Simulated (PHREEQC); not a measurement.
Part of a PHREEQC output (ion-association model, wateq4f.dat) (species under 1e-09 mol/kgw left out):

```
Initial solution 1.

-----------------------------Solution composition------------------------------

	Elements           Molality       Moles

	Cl                6.300e-02   6.300e-02
	Fe(3)             2.100e-02   2.100e-02
	Na                2.500e-01   2.500e-01
	P                 1.900e-01   1.900e-01
	Se(6)             3.000e-02   3.000e-02

----------------------------Description of solution----------------------------

                                       pH  =   4.316      Charge balance
                                       pe  =   4.000
                        Activity of water  =   0.991
                 Ionic strength (mol/kgw)  =   3.435e-01
                       Mass of water (kg)  =   1.000e+00
                 Total alkalinity (eq/kg)  =  -4.200e-02
                       Temperature (°C)  =   5.00
                  Electrical balance (eq)  =  -1.498e-10
 Percent error, 100*(Cat-|An|)/(Cat+|An|)  =  -0.00
                               Iterations  =  12
                                  Total H  = 1.113926e+02
                                  Total O  = 5.638630e+01

----------------------------Distribution of species----------------------------

                                               Log       Log       Log    mole V
   Species          Molality    Activity  Molality  Activity     Gamma  cm³/mol

   H+              6.181e-05   4.836e-05    -4.209    -4.316    -0.107      0.00
   H2O             5.551e+01   9.909e-01     1.744    -0.004     0.000     18.02
Cl            6.300e-02
   Cl-             6.300e-02   4.273e-02    -1.201    -1.369    -0.169     (0)
   FeCl+2          4.433e-07   1.131e-07    -6.353    -6.946    -0.593     (0)
   FeCl2+          5.771e-08   4.261e-08    -7.239    -7.370    -0.132     (0)
Fe(3)         2.100e-02
   FeH2PO4+2       2.094e-02   5.625e-03    -1.679    -2.250    -0.571     (0)
   Fe(OH)2+        2.708e-05   1.949e-05    -4.567    -4.710    -0.143     (0)
   FeOH+2          2.538e-05   6.478e-06    -4.595    -5.189    -0.593     (0)
   FeHPO4+         4.409e-06   3.184e-06    -5.356    -5.497    -0.141     (0)
   Fe+3            1.577e-06   1.730e-07    -5.802    -6.762    -0.960     (0)
   FeCl+2          4.433e-07   1.131e-07    -6.353    -6.946    -0.593     (0)
   Fe2(OH)2+4      3.506e-07   2.739e-09    -6.455    -8.562    -2.107     (0)
   Fe3(OH)4+5      1.582e-07   8.066e-11    -6.801   -10.093    -3.292     (0)
   FeCl2+          5.771e-08   4.261e-08    -7.239    -7.370    -0.132     (0)
   Fe(OH)3         1.868e-08   2.022e-08    -7.729    -7.694     0.034     (0)
Na            2.500e-01
   Na+             2.499e-01   1.817e-01    -0.602    -0.741    -0.139     (0)
   NaHPO4-         6.769e-05   4.873e-05    -4.169    -4.312    -0.143     (0)
P             1.900e-01
   H2PO4-          1.678e-01   1.208e-01    -0.775    -0.918    -0.143     (0)
   FeH2PO4+2       2.094e-02   5.625e-03    -1.679    -2.250    -0.571     (0)
   H3PO4           6.156e-04   6.662e-04    -3.211    -3.176     0.034     (0)
   HPO4-2          5.391e-04   1.376e-04    -3.268    -3.861    -0.593     (0)
   NaHPO4-         6.769e-05   4.873e-05    -4.169    -4.312    -0.143     (0)
   FeHPO4+         4.409e-06   3.184e-06    -5.356    -5.497    -0.141     (0)
Se(6)         3.000e-02
   SeO4-2          2.999e-02   8.915e-03    -1.523    -2.050    -0.527     (0)
   HSeO4-          1.471e-05   1.086e-05    -4.833    -4.964    -0.132     (0)

------------------------------Saturation indices-------------------------------

  Phase               SI** log IAP   log K(278 K,   1 atm)

  Fe(OH)2.7Cl.3     7.51      4.47   -3.04  Fe(OH)2.7Cl0.3
  Fe(OH)3(a)        1.28      6.17    4.89  Fe(OH)3
  Goethite          6.41      6.18   -0.24  FeOOH
  H2(g)           -16.63    -19.69   -3.06  H2
  H2O(g)           -2.07     -0.00    2.06  H2O
  Halite           -3.64     -2.11    1.53  NaCl
  Hematite         14.74     12.36   -2.38  Fe2O3
  Maghemite         5.97     12.36    6.39  Fe2O3
  O2(g)           -57.22    -59.93   -2.71  O2
  Strengite         7.45    -18.85  -26.29  FePO4:2H2O

**For a gas, SI = log10(fugacity). Fugacity = pressure * phi / 1 atm.
  For ideal gases, phi = 1.
```

**Question.** What share of the P does its main species hold, and what mean charge does dissolved P carry?

**Answer.** H2PO4- holds 88 % of the P; over all its species the charge per P is -0.67.

No solid was allowed to form. The solution is supersaturated, for example in Strengite, Hematite (slow to form), so a real one may precipitate; this is no full list. Species that the database lacks are ignored. H3PO4, which wateq4f.dat lacks, is added to it with the constant of phreeqc.dat. Away from 25 °C the constants follow the database's enthalpies or fits; those with neither stay at their 25 °C values. Rows of some solids may be left out of the saturation table. The pe isn't typed and stays at its default of 4, so the indices of metals, sulfur and redox gases mean little. Solids whose constants lack an enthalpy keep their 25 °C log K in the table.
